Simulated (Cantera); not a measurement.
Standard-state values (1 bar) from the NASA 1993 polynomials, evaluated with Cantera. Values are per mole of reaction as written; species without (g) are pure solids or liquids, kept so even where they would boil at 1 bar. TiC: taken at fixed stoichiometry.

Q: Between 598 and 848 K, where is each reaction favourable under standard conditions?
- 5 H2(g) + 2 TiC + 2 CHCl3(g) ⇌ 2 TiCl3 + 2 C2H6(g)
- 8 Cl(g) + 2 TiC + 3 H2(g) ⇌ 2 TiCl3(g) + 2 CH3Cl(g)

A: 
- 5 H2(g) + 2 TiC + 2 CHCl3(g) ⇌ 2 TiCl3 + 2 C2H6(g): ΔG° is -700 kJ at 598 K and -553 kJ at 848 K; it stays negative (K > 1). ΔH° is -1054 kJ and ΔS° -591 J/K at 848 K.
- 8 Cl(g) + 2 TiC + 3 H2(g) ⇌ 2 TiCl3(g) + 2 CH3Cl(g): ΔG° is -1439 kJ at 598 K and -1255 kJ at 848 K; it stays negative (K > 1). ΔH° is -1888 kJ and ΔS° -746 J/K at 848 K.
